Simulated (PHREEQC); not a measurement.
## Brine: speciation

Dissolve 1 mol/kgw MgCl2, 2.5 mol/kgw FeCl2, 5.1 mol/kgw NaCl and 5.6 mol/kgw LiCl at 25 °C. Closed to the air; pH follows from the charge balance.

All values are PHREEQC results (Pitzer model, pitzer.dat), not measurements.

Task: Give the saturation index SI = log(IAP/K) of Bischofite (MgCl2:6H2O), Halite (NaCl), MgCl2_4H2O (MgCl2:4H2O), before anything precipitates. Which could form?

Result: Bischofite -0.53; Halite +2.79; MgCl2_4H2O -1.14. Supersaturated: Halite. (pH 1.11.)

In brines, pH and single-ion activities rest on the MacInnes convention.
